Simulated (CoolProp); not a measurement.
A single-stage vapour-compression cycle with the fluid: evaporating at 246.15 K (dew point), condensing at 298.15 K (bubble point), superheat 2 K, subcooling 5 K, compressor efficiency 0.75, no pressure losses. The same conditions are run with several fluids, on thermodynamics alone (safety and materials aside).

Values from CoolProp's reference Helmholtz-energy equation of state of each fluid (R1234yf: Lemmon 2022; fluoroethane (R161): Wu 2012; cis-2-butene: Lemmon 2005; R143a: Lemmon and Jacobsen 2000; hydrogen chloride: Thol 2018; carbonyl sulfide: Lemmon 2006).

```tsv
fluid	cooling COP	pressure ratio	discharge temperature (K)	refrigerating effect (kJ/kg)	volumetric capacity (kJ/m³)
R1234yf	2.80	6.06	308.6	120	787
fluoroethane (R161)	2.95	5.75	344.8	316	1240
cis-2-butene	3.07	…	…	345	252
R143a	2.76	5.21	320.4	144	1550
hydrogen chloride	2.54	3.99	392.2	…	6760
carbonyl sulfide	2.94	4.83	371.0	234	…
```

Complete the blanks.


- cis-2-butene, pressure ratio: 8.09
- cis-2-butene, discharge temperature (K): 331.5
- hydrogen chloride, refrigerating effect (kJ/kg): 275
- carbonyl sulfide, volumetric capacity (kJ/m³): 1910
